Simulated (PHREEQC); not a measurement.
Part of a PHREEQC output (ion-association model, phreeqc.dat) (species under 1e-09 mol/kgw left out):

```
Initial solution 1.

-----------------------------Solution composition------------------------------

	Elements           Molality       Moles

	F                 2.540e-02   2.540e-02
	P                 2.300e-01   2.300e-01
	Si                2.800e-03   2.800e-03

----------------------------Description of solution----------------------------

                                       pH  =   1.418      Charge balance
                                       pe  =   4.000
    Specific Conductance (µS/cm,  30°C)  = 16415
                        Density (g/cm³)  =   1.00799
                               Volume (L)  =   1.01501
                        Activity of water  =   0.995
                 Ionic strength (mol/kgw)  =   4.738e-02
                       Mass of water (kg)  =   1.000e+00
                 Total alkalinity (eq/kg)  =  -2.554e-01
                       Temperature (°C)  =  30.00
                  Electrical balance (eq)  =  -2.162e-12
 Percent error, 100*(Cat-|An|)/(Cat+|An|)  =  -0.00
                               Iterations  =  11
                                  Total H  = 1.117172e+02
                                  Total O  = 5.642650e+01

----------------------------Distribution of species----------------------------

                                               Log       Log       Log    mole V
   Species          Molality    Activity  Molality  Activity     Gamma  cm³/mol

   H+              4.465e-02   3.817e-02    -1.350    -1.418    -0.068      0.00
   H2O             5.551e+01   9.951e-01     1.744    -0.002     0.000     18.09
F             2.540e-02
   HF              8.845e-03   8.942e-03    -2.053    -2.049     0.005     12.71
   SiF6-2          2.728e-03   1.277e-03    -2.564    -2.894    -0.330     43.56
   F-              1.753e-04   1.426e-04    -3.756    -3.846    -0.090     -1.10
   HF2-            6.162e-06   5.071e-06    -5.210    -5.295    -0.085     22.44
P             2.300e-01
   H3PO4           1.910e-01   1.931e-01    -0.719    -0.714     0.005     47.66
   H2PO4-          3.902e-02   3.240e-02    -1.409    -1.490    -0.081     33.33
   HPO4-2          1.157e-07   5.416e-08    -6.937    -7.266    -0.330      7.26
Si            2.800e-03
   SiF6-2          2.728e-03   1.277e-03    -2.564    -2.894    -0.330     43.56
   H4SiO4          7.203e-05   7.282e-05    -4.142    -4.138     0.005     51.69

------------------------------Saturation indices-------------------------------

  Phase               SI** log IAP   log K(303 K,   1 atm)

  Chalcedony       -0.64     -4.13   -3.49  SiO2
  H2(g)           -10.90    -14.01   -3.11  H2
  H2O(g)           -1.38     -0.00    1.38  H2O
  O2(g)           -59.86    -62.78   -2.93  O2
  Quartz           -0.23     -4.13   -3.91  SiO2
  SiO2(a)          -1.46     -4.13   -2.67  SiO2

**For a gas, SI = log10(fugacity). Fugacity = pressure * phi / 1 atm.
  For ideal gases, phi = 1.
```

### Question
What share of the Si does its main species hold, and what mean charge does dissolved Si carry?

### Answer
SiF6-2 holds 97 % of the Si; over all its species the charge per Si is -1.95.

This is a speciation only: nothing precipitates in the calculation. Species that the database lacks are ignored. SiF6-2 is the database's only silicon fluoride. Rows of some solids may be left out of the saturation table. The pe isn't typed and stays at its default of 4, so the indices of metals, sulfur and redox gases mean little. The printed conductance leaves out ions that have no diffusion coefficient in the database.
